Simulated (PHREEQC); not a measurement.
# Alkaline etch or developer

Consider water at 51 °C with 6.5 mmol/kgw NaOH, 0.18 mmol/kgw K2SiO3 and 76 mmol/kgw K2CO3. Closed to the air; pH follows from the charge balance.

Computed with PHREEQC (ion-association model, phreeqc.dat).

Q: Give the saturation index SI = log(IAP/K) of Quartz (SiO2), Chalcedony (SiO2), SiO2(a) (SiO2), before anything precipitates. Which could form?

A: Quartz -1.89; Chalcedony -2.24; SiO2(a) -3.00. All of them are undersaturated. (pH 11.07.)

Constants without temperature data keep their 25 °C values here.
